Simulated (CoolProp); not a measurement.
A single-stage vapour-compression cycle with the fluid: evaporating at 286.15 K (dew point), condensing at 318.15 K (bubble point), superheat 10 K, subcooling 8 K, compressor efficiency 0.85, no pressure losses. The same conditions are run with several fluids, on thermodynamics alone (safety and materials aside).

Values from CoolProp's reference Helmholtz-energy equation of state of each fluid (R410A: Lemmon 2003; R123: Younglove 1994; n-pentane: Thol 2019; CF3OCH3 (HFE-143m): Akasaka 2012; R1336mzz(Z): McLinden 2020; c-C4F8 (RC318): Platzer 1990). The equations of Platzer and Polt are older, rougher fits. Blends and air are pseudo-pure fits.

```json
[
 {"fluid": "R410A", "cooling COP": "6.26", "pressure ratio": "2.31", "discharge temperature (K)": "344.7", "refrigerating effect (kJ/kg)": "176", "volumetric capacity (kJ/m³)": "7510"},
 {"fluid": "R123", "cooling COP": "7.19", "pressure ratio": "3.17", "discharge temperature (K)": "331.1", "refrigerating effect (kJ/kg)": "159", "volumetric capacity (kJ/m³)": "579"},
 {"fluid": "n-pentane", "cooling COP": "7.20", "pressure ratio": "3.18", "discharge temperature (K)": "325.6", "refrigerating effect (kJ/kg)": "336", "volumetric capacity (kJ/m³)": "431"},
 {"fluid": "CF3OCH3 (HFE-143m)", "cooling COP": "6.85", "pressure ratio": "2.49", "discharge temperature (K)": "331.0", "refrigerating effect (kJ/kg)": "163", "volumetric capacity (kJ/m³)": "2940"},
 {"fluid": "R1336mzz(Z)", "cooling COP": "7.14", "pressure ratio": "3.38", "discharge temperature (K)": "323.9", "refrigerating effect (kJ/kg)": "153", "volumetric capacity (kJ/m³)": "469"},
 {"fluid": "c-C4F8 (RC318)", "cooling COP": "6.81", "pressure ratio": "2.71", "discharge temperature (K)": "318.3", "refrigerating effect (kJ/kg)": "90.6", "volumetric capacity (kJ/m³)": "1650"}
]
```
